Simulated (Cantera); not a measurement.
A closed system holds: 1 mol SiCl4, 0.0048 mol C3H8, a varied amount of H2, held at 0.100 bar.

Equilibrium computed with Cantera from the NASA thermochemical tables; the gas is ideal and each condensed phase is pure. Candidate condensed phases: C, C6H6, C7H8, C8H18, Si, SiC; 109 gas species. Mutual solubility and eutectic melting of coexisting phases are not modelled. The tables' values for SiCl3 are old estimates. Rates play no part.

Stable condensed phases, one row left out:

```
T in °C \ n(H2) in mol
         3.6 5.1 7.3  10  15  21  31  44  63  90
   2325    A   A   A   A   A   A   A   A   A   A
   2275    A   A   A   A   A   A   A   A   A   A
   2225    A   A   A   A   A   A   A   A   A   A
   2175    A   A   A   A   A   A   A   A   A   A
   2125    A   A   A   A   A   A   A   A   A   A
   2075    B   B   A   A   A   A   A   A   A   A
   1975    B   B   B   B   C   C   D   D   D   A
   1925    B   B   B   B   C   C   C   C   D   D
   1875    B   B   B   B   C   C   C   C   C   C
   1825    B   B   B   B   C   C   C   C   C   C
   1775    B   B   B   B   C   C   C   C   C   C
```

A: gas only; B: SiC; C: Si + SiC; D: Si.

### Question
Give the row for 2025 °C.

### Answer
3.6: SiC; 5.1: SiC; 7.3: SiC; 10: SiC; 15: gas only; 21: Si; 31: Si; 44: gas only; 63: gas only; 90: gas only.
